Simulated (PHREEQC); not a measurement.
Synthetic water in mg/kgw, 60 °C, pH 7.23, pe 1.1:

```tsv
constituent	mg/kgw
Na	28.1
K	187
Ca	467
Mg	66.1
Cl	638
S(6) as SO4	580
Alkalinity as HCO3	283
B	5.24
Ba	2.75
N(-3) as NH4	11.9
Fe(2)	6.28
Br	1.16
```

Valence states are taken as typed.

Computed with PHREEQC (ion-association model, phreeqc.dat).

No solid was allowed to form.

Problem. Predict the ionic strength, specific conductance.

Solution. ionic strength 0.0449 mol/kgw; specific conductance 6120 µS/cm.

Problem. In which forms is K present?

Solution. K+ 98 %, KSO4- 1.9 % of the K.

Examples of supersaturated solids here: Barite, Siderite. Others may be too. At this temperature some constants are extrapolated from 25 °C, and those without enthalpy data are left unchanged.
